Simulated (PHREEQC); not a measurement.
Part of a PHREEQC output (ion-association model, phreeqc.dat) (species under 1e-09 mol/kgw left out):

```
Initial solution 1.

-----------------------------Solution composition------------------------------

	Elements           Molality       Moles

	Cl                5.350e-03   5.350e-03
	Cu(2)             5.500e-02   5.500e-02
	K                 5.000e-03   5.000e-03
	N(5)              1.100e-01   1.100e-01

----------------------------Description of solution----------------------------

                                       pH  =   3.547      Charge balance
                                       pe  =   4.000
    Specific Conductance (µS/cm,  25°C)  = 10920
                        Density (g/cm³)  =   1.01890
                               Volume (L)  =   0.99196
                        Activity of water  =   0.997
                 Ionic strength (mol/kgw)  =   1.699e-01
                       Mass of water (kg)  =   1.000e+00
                 Total alkalinity (eq/kg)  =  -3.500e-04
                       Temperature (°C)  =  25.00
                           Pressure (atm)  = 300.00
                  Electrical balance (eq)  =   8.265e-15
 Percent error, 100*(Cat-|An|)/(Cat+|An|)  =   0.00
                               Iterations  =   9
                                  Total H  = 1.110128e+02
                                  Total O  = 5.583622e+01

----------------------------Distribution of species----------------------------

                                               Log       Log       Log    mole V
   Species          Molality    Activity  Molality  Activity     Gamma  cm³/mol

   H+              3.519e-04   2.838e-04    -3.454    -3.547    -0.093      0.00
   H2O             5.551e+01   9.970e-01     1.744    -0.001     0.000     17.83
Cl            5.350e-03
   Cl-             5.106e-03   3.732e-03    -2.292    -2.428    -0.136     18.58
   CuCl+           2.437e-04   1.788e-04    -3.613    -3.748    -0.134      1.07
   CuCl2           3.000e-07   3.120e-07    -6.523    -6.506     0.017     31.02
Cu(2)         5.500e-02
   Cu+2            5.475e-02   1.910e-02    -1.262    -1.719    -0.457    -23.26
   CuCl+           2.437e-04   1.788e-04    -3.613    -3.748    -0.134      1.07
   CuOH+           8.557e-07   6.278e-07    -6.068    -6.202    -0.134     (0)
   Cu2(OH)2+2      5.263e-07   1.725e-07    -6.279    -6.763    -0.484     (0)
   CuCl2           3.000e-07   3.120e-07    -6.523    -6.506     0.017     31.02
   Cu(OH)2         5.511e-09   5.730e-09    -8.259    -8.242     0.017     (0)
K             5.000e-03
   K+              5.000e-03   3.638e-03    -2.301    -2.439    -0.138     10.21
N(5)          1.100e-01
   NO3-            1.100e-01   7.834e-02    -0.959    -1.106    -0.147     29.49

------------------------------Saturation indices-------------------------------

  Phase               SI** log IAP   log K(298 K, 300 atm)

  H2(g)           -15.14    -18.40   -3.25  H2
  H2O(g)           -1.41     -0.00    1.41  H2O
  O2(g)           -52.81    -55.86   -3.05  O2
  Sylvite          -5.81     -4.87    0.95  KCl

**For a gas, SI = log10(fugacity). Fugacity = pressure * phi / 1 atm.
  For ideal gases, phi = 1.
```

Problem. What share of the Cl does its main species hold, and what mean charge does dissolved Cl carry?

Solution. Cl- holds 95 % of the Cl; over all its species the charge per Cl is -0.91.

Precipitation was switched off in this run. Under pressure, the constants of complexes without a molar volume in the database are unreliable. Rows of some solids may be left out of the saturation table. The pe isn't typed and stays at its default of 4, so the indices of metals, sulfur and redox gases mean little. Solids without a molar volume get a wrong pressure term in the table.
